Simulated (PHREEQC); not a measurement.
PHREEQC input (ion-association model, phreeqc.dat):

```
SOLUTION 1
  temp 73
  units mol/kgw
  pH 7 charge
  F 0.014
  Na 0.014
END
```

Output:

```
Initial solution 1.

-----------------------------Solution composition------------------------------

	Elements           Molality       Moles

	F                 1.400e-02   1.400e-02
	Na                1.400e-02   1.400e-02

----------------------------Description of solution----------------------------

                                       pH  =   7.187      Charge balance
                                       pe  =   4.000
    Specific Conductance (µS/cm,  73°C)  = 3062
                        Density (g/cm³)  =   0.97662
                               Volume (L)  =   1.02454
                        Activity of water  =   1.000
                 Ionic strength (mol/kgw)  =   1.391e-02
                       Mass of water (kg)  =   1.000e+00
                 Total alkalinity (eq/kg)  =   4.654e-19
                       Temperature (°C)  =  73.00
                  Electrical balance (eq)  =  -6.877e-18
 Percent error, 100*(Cat-|An|)/(Cat+|An|)  =  -0.00
                               Iterations  =   4
                                  Total H  = 1.110124e+02
                                  Total O  = 5.550622e+01

----------------------------Distribution of species----------------------------

                                               Log       Log       Log    mole V
   Species          Molality    Activity  Molality  Activity     Gamma  cm³/mol

   OH-             3.280e-06   2.869e-06    -5.484    -5.542    -0.058     -4.21
   H+              7.281e-08   6.507e-08    -7.138    -7.187    -0.049      0.00
   H2O             5.551e+01   9.995e-01     1.744    -0.000     0.000     18.46
F             1.400e-02
   F-              1.391e-02   1.217e-02    -1.857    -1.915    -0.058     -2.20
   NaF             8.538e-05   8.565e-05    -4.069    -4.067     0.001      8.35
   HF              3.024e-06   3.034e-06    -5.519    -5.518     0.001     13.79
   HF2-            1.833e-07   1.608e-07    -6.737    -6.794    -0.057     22.56
H(0)          3.959e-26
   H2              1.980e-26   1.986e-26   -25.703   -25.702     0.001     28.58
Na            1.400e-02
   Na+             1.391e-02   1.223e-02    -1.857    -1.912    -0.056      0.10
   NaF             8.538e-05   8.565e-05    -4.069    -4.067     0.001      8.35
   NaOH            3.499e-18   3.510e-18   -17.456   -17.455     0.001     (0)
O(0)          4.634e-28
   O2              2.317e-28   2.324e-28   -27.635   -27.634     0.001     32.91

------------------------------Saturation indices-------------------------------

  Phase               SI** log IAP   log K(346 K,   1 atm)

  H2(g)           -22.57    -25.70   -3.13  H2
  H2O(g)           -0.46     -0.00    0.46  H2O
  O2(g)           -24.54    -27.63   -3.09  O2

**For a gas, SI = log10(fugacity). Fugacity = pressure * phi / 1 atm.
  For ideal gases, phi = 1.
```

This is a speciation only: nothing precipitates in the calculation. Complexes and solids missing from the database can't appear. At this temperature some constants are extrapolated from 25 °C, and those without enthalpy data are left unchanged. Rows of some solids may be left out of the saturation table. The pe isn't typed and stays at its default of 4, so the indices of metals, sulfur and redox gases mean little. Solids whose constants lack an enthalpy keep their 25 °C log K in the table.
